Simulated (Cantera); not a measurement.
# Gas-phase reforming

An isothermal, constant-pressure homogeneous reactor starts with CH₄ : H₂O = 1 : 4 (molar parts), at 1300 K and 5.00 bar.

Computed with Cantera and GRI-Mech 3.0 (53 species, 325 reactions).

| t (s) | x CH₄ | x H₂O | x H₂ | x H₂O₂ | x CH₂O | x H | x O₂ |
|---|---|---|---|---|---|---|---|
| 2.00e-6 | 0.200 | 0.800 | 6.55e-9 | <1e-12 | <1e-12 | 2.96e-10 | <1e-12 |
| 7.66e-6 | 0.200 | 0.800 | 2.59e-8 | <1e-12 | <1e-12 | 2.96e-10 | <1e-12 |
| 2.94e-5 | 0.200 | 0.800 | 1.00e-7 | <1e-12 | <1e-12 | 2.96e-10 | <1e-12 |
| 0.000112 | 0.200 | 0.800 | 3.85e-7 | <1e-12 | 4.76e-12 | 2.97e-10 | <1e-12 |
| 0.000431 | 0.200 | 0.800 | 1.49e-6 | <1e-12 | 1.99e-10 | 3.06e-10 | <1e-12 |
| 0.00165 | 0.200 | 0.800 | 5.90e-6 | <1e-12 | 2.53e-9 | 3.20e-10 | <1e-12 |
| 0.00632 | 0.200 | 0.800 | 2.33e-5 | <1e-12 | 1.50e-8 | 3.48e-10 | <1e-12 |
| 0.0242 | 0.200 | 0.800 | 9.72e-5 | <1e-12 | 9.92e-8 | 4.76e-10 | <1e-12 |
| 0.0928 | 0.199 | 0.800 | 0.000482 | <1e-12 | 6.01e-7 | 1.15e-9 | <1e-12 |
| 0.356 | 0.197 | 0.799 | 0.00264 | <1e-12 | 1.09e-6 | 4.21e-9 | <1e-12 |
| 1.36 | 0.189 | 0.794 | 0.0122 | <1e-12 | 1.15e-6 | 1.62e-8 | <1e-12 |
| 5.22 | 0.165 | 0.778 | 0.0413 | <1e-12 | 1.13e-6 | 5.26e-8 | <1e-12 |
| 20.0 | 0.135 | 0.746 | 0.0869 | <1e-12 | 7.65e-7 | 1.46e-7 | <1e-12 |
x: mole fraction; the columns are a selection and need not sum to one.

Equilibrium at this temperature and pressure: CH₄ 4.73e-5, H₂O 0.384, H₂ 0.473, H₂O₂ <1e-12, CH₂O 1.09e-7, H 3.43e-7, O₂ <1e-12 (gas phase only).
